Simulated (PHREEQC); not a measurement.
## Reverse-osmosis permeate

Model water analysis in mg/L, 25 °C, pH 6.11, pe -2: Na 1.05; K 0.0485; Ca 1.3; Mg 0.112; Cl 0.544; S(6) as SO4 0.0261; Alkalinity as HCO3 6.51; B 0.00111; Si as SiO2 0.0021.

Valence states are taken as typed.

Computed with PHREEQC (ion-association model, phreeqc.dat).

Problem. Give the saturation index SI = log(IAP/K) of SiO2(a) (SiO2), Quartz (SiO2), before anything precipitates. Which could form?

Solution. SiO2(a) -4.74; Quartz -3.48. All of them are undersaturated. (pH 6.11.)

A positive SI says that a solid can form, not how fast.
